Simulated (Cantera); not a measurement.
Charge: 1 mol Ti(NMe₂)₄, a varied amount of H₂O, 3 mol N₂, equilibrated at 1848.15 K and 1000 Pa.

Cantera equilibrium calculation (NASA polynomials, part measured and part estimated; ideal gas, pure solids and liquids). Candidate condensed phases: C, C₆H₆, C₇H₈, C₈H₁₈, H₂O, Ti, TiC, TiN, TiO, TiO₂, Ti₂O₃, Ti₃O₅, Ti₄O₇; 139 gas species. The feed counts by its element totals alone. Condensed phases not in the tables: Magnéli phases beyond Ti₄O₇. Rates play no part.

Q: At 12 mol H₂O, list the 7 most abundant gas species with their mole fractions, and the condensed phases.

A: H₂ 0.590, CO 0.211, N₂ 0.135, H₂O 0.0557, CO₂ 0.00497, H 0.00408, OH 2.83e-5. Condensed: Ti₄O₇(s).
